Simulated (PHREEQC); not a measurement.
Predominance of As at 25 °C: total As 3e-05 mol/kgw, in an inert sodium salt; pH is set by adding NaOH or an inert acid, and the ionic strength runs from 0.010 to 0.15 mol/kgw over the map. No CO2 enters from the air. The second axis is pe, inside the stability field of water, with full redox equilibrium. Only these solids could form: Arsenolite, As_native.  Each point names the form that holds most of the As.

The numbers come from PHREEQC with the ion-association model, wateq4f.dat.

Problem. Which form predominates at each of these points? (1) pH 5, pe 9.5 (Eh 0.56 V); (2) pH 13, pe -4 (Eh -0.24 V); (3) pH 10, pe 5 (Eh 0.30 V); (4) pH 6, pe -1 (Eh -0.06 V); (5) pH 1, pe 11 (Eh 0.65 V); (6) pH 3, pe 3.5 (Eh 0.21 V).

Solution. (1) H2AsO4-; (2) AsO4-3; (3) HAsO4-2; (4) H3AsO3 (aq); (5) H3AsO4 (aq); (6) H3AsO3 (aq).

Phases and species missing from the database can't appear, and slow reactions may keep a real system off this map.
